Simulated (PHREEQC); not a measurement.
PHREEQC input (ion-association model, wateq4f.dat):

```
SOLUTION 1
  temp 25
  units mol/kgw
  pH 7 charge
  S(6) 0.004
  Cu(2) 0.004
END
```

Output (species under 1e-10 mol/kgw left out):

```
Initial solution 1.

-----------------------------Solution composition------------------------------

	Elements           Molality       Moles

	Cu(2)             4.000e-03   4.000e-03
	S(6)              4.000e-03   4.000e-03

----------------------------Description of solution----------------------------

                                       pH  =   5.062      Charge balance
                                       pe  =   4.000
                        Activity of water  =   1.000
                 Ionic strength (mol/kgw)  =   1.263e-02
                       Mass of water (kg)  =   1.000e+00
                 Total alkalinity (eq/kg)  =   5.366e-12
                       Temperature (°C)  =  25.00
                  Electrical balance (eq)  =   8.318e-12
 Percent error, 100*(Cat-|An|)/(Cat+|An|)  =   0.00
                               Iterations  =   9
                                  Total H  = 1.110125e+02
                                  Total O  = 5.552223e+01

----------------------------Distribution of species----------------------------

                                               Log       Log       Log    mole V
   Species          Molality    Activity  Molality  Activity     Gamma  cm³/mol

   H+              9.565e-06   8.663e-06    -5.019    -5.062    -0.043      0.00
   OH-             1.299e-09   1.155e-09    -8.887    -8.937    -0.051     (0)
   H2O             5.551e+01   9.999e-01     1.744    -0.000     0.000     18.07
Cu(2)         4.000e-03
   Cu+2            3.149e-03   2.044e-03    -2.502    -2.690    -0.188     (0)
   CuSO4           8.404e-04   8.429e-04    -3.075    -3.074     0.001     (0)
   Cu2(OH)2+2      3.844e-06   2.435e-06    -5.415    -5.614    -0.198     (0)
   CuOH+           2.646e-06   2.359e-06    -5.577    -5.627    -0.050     (0)
   Cu(OH)2         5.672e-07   5.688e-07    -6.246    -6.245     0.001     (0)
S(6)          4.000e-03
   SO4-2           3.158e-03   2.020e-03    -2.501    -2.695    -0.194     (0)
   CuSO4           8.404e-04   8.429e-04    -3.075    -3.074     0.001     (0)
   HSO4-           1.905e-06   1.701e-06    -5.720    -5.769    -0.049     (0)

------------------------------Saturation indices-------------------------------

  Phase               SI** log IAP   log K(298 K,   1 atm)

  Antlerite         1.20      9.49    8.29  Cu3(OH)4SO4
  Brochantite       1.58     16.92   15.34  Cu4(OH)6SO4
  Chalcanthite     -2.74     -5.38   -2.64  CuSO4:5H2O
  Cu(OH)2          -1.21      7.43    8.64  Cu(OH)2
  CuOCuSO4         -9.48      2.05   11.53  CuO:CuSO4
  CuSO4            -8.39     -5.38    3.01  CuSO4
  H2(g)           -18.12    -21.27   -3.15  H2
  H2O(g)           -1.51     -0.00    1.51  H2O
  Langite           0.13     16.92   16.79  Cu4(OH)6SO4:H2O
  O2(g)           -46.94    -49.83   -2.89  O2
  Tenorite         -0.18      7.44    7.62  CuO

**For a gas, SI = log10(fugacity). Fugacity = pressure * phi / 1 atm.
  For ideal gases, phi = 1.
```

No solid was allowed to form. Saturation is exceeded, for instance for Brochantite, Antlerite; the values hold only as long as no solid forms. Rows of some solids may be left out of the saturation table. The pe isn't typed and stays at its default of 4, so the indices of metals, sulfur and redox gases mean little.
